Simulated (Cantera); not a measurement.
Cantera with NASA thermochemical tables; ideal gases at 1 bar, condensed phases pure. Values are per mole of reaction as written; species without (g) are pure solids or liquids, kept so even where they would boil at 1 bar.

Problem. Between 300 and 950 K, where is each reaction favourable under standard conditions?
- 3 S + 4 O₃(g) + 6 K → 3 K₂SO₄

Solution. 
- 3 S + 4 O₃(g) + 6 K → 3 K₂SO₄: ΔG° is -4606 kJ at 300 K and -3982 kJ at 950 K; it stays negative (K > 1). ΔH° is -4851 kJ and ΔS° -914 J/K at 950 K.
